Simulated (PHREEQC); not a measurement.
Predominance of Mn at 25 °C: total Mn 1e-05 mol/kgw, in an inert sodium salt; pH is set by adding NaOH or an inert acid, and the ionic strength runs from 0.010 to 0.44 mol/kgw over the map. No CO2 enters from the air. The second axis is log10 of total C(4) in mol/kgw; Mn is present as Mn(2), closed to oxygen. The run lets Rhodochrosite, Pyrochroite precipitate or redissolve, and no other solid.  Each point names the form that holds most of the Mn.

All values are PHREEQC results (ion-association model, wateq4f.dat), not measurements.

```
log total C(4) | pH from 1 to 9 in steps of 0.67
    -1 | a  a  a  a  a  a  a  a  c  b  b  b  b
 -1.33 | a  a  a  a  a  a  a  a  a  b  b  b  b
 -1.67 | a  a  a  a  a  a  a  a  a  b  b  b  b
    -2 | a  a  a  a  a  a  a  a  a  a  b  b  b
 -2.33 | a  a  a  a  a  a  a  a  a  a  b  b  b
 -2.67 | a  a  a  a  a  a  a  a  a  a  b  b  b
    -3 | a  a  a  a  a  a  a  a  a  a  a  b  b
 -3.33 | a  a  a  a  a  a  a  a  a  a  a  b  b
 -3.67 | a  a  a  a  a  a  a  a  a  a  a  a  b
    -4 | a  a  a  a  a  a  a  a  a  a  a  a  b
 -4.33 | a  a  a  a  a  a  a  a  a  a  a  a  a
 -4.67 | a  a  a  a  a  a  a  a  a  a  a  a  a
    -5 | a  a  a  a  a  a  a  a  a  a  a  a  a
```

Key: a = Mn+2, b = Rhodochrosite (solid), c = MnHCO3+.

Phases and species missing from the database can't appear, and slow reactions may keep a real system off this map.
